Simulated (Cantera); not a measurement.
A freely propagating, adiabatic, planar premixed flame of CH4 : O2 : N2 = 1 : 1.43 : 6.57 (molar parts), equivalence ratio 1.4, unburnt at 575 K and 29000 Pa; mixture-averaged transport, grid criteria slope 0.08 and curve 0.16, no radiation.

Cantera simulation using GRI-Mech 3.0 (53 species, 325 reactions); the numbers are that mechanism's predictions, not measurements. Burning velocities carry a grid error of a few per cent, more on coarse grids.

Q: Predict: laminar burning velocity; thermal thickness; peak x(C2H4); peak x(CH2O); peak x(H2O2).

A: laminar burning velocity: 65.6 cm/s
thermal thickness: 1.71 mm
peak x(C2H4): 0.00145
peak x(CH2O): 0.000863
peak x(H2O2): 4.42e-6
